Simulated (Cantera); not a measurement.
An adiabatic, constant-volume homogeneous reactor starts with 4.49 % C2H4, 20.1 % O2, 75.4 % N2, equivalence ratio 0.67, at 1348 K and 1.00 bar.

Model: GRI-Mech 3.0 (53 species, 325 reactions), integrated in Cantera. GRI-Mech 3.0 was tuned for natural gas; its chemistry of ethylene as a main component is partial and can be far from experiment.

One state of this run: T (K) = 2776; P (bar) = 2.11; x C2H4 = <1e-12; x O2 = 0.0638; x CH2 = <1e-12; x CO2 = 0.0636; x HCO = 1.63e-8. x: mole fraction; the columns are a selection and need not sum to one.

Question: Which value of t (s) does it belong to?
(A) 2.47e-6
(B) 0.00141
(C) 1.00e-6
(D) 3.75e-5

Answer: B, 0.00141
